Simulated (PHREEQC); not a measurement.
0.03 g of hydrous ferric oxide (600 m²/g; 0.2 weak and 0.005 strong sites per Fe, Dzombak-Morel constants, diffuse double layer) in 1 kg of water with 0.1 mol/kgw of an inert sodium salt and 2e-06 mol CdCl2, at 25 °C; the pH is set by adding NaOH or the inert anion's acid. Oxygen alone is held at its pressure in air (log pO2 = -0.68). No CO2 enters from the air. Precipitation was switched off in this run.

The series has 13 steps of pH, from 3 to 11.

Equilibrium calculation in PHREEQC: ion-association model, wateq4f.dat.

### Question
Near which pH is half of the Cd sorbed, and on which side is more sorbed?

### Answer
Near pH 7.1, with more sorbed at higher pH.

The oxide is taken as insoluble; below pH 4 it would dissolve.
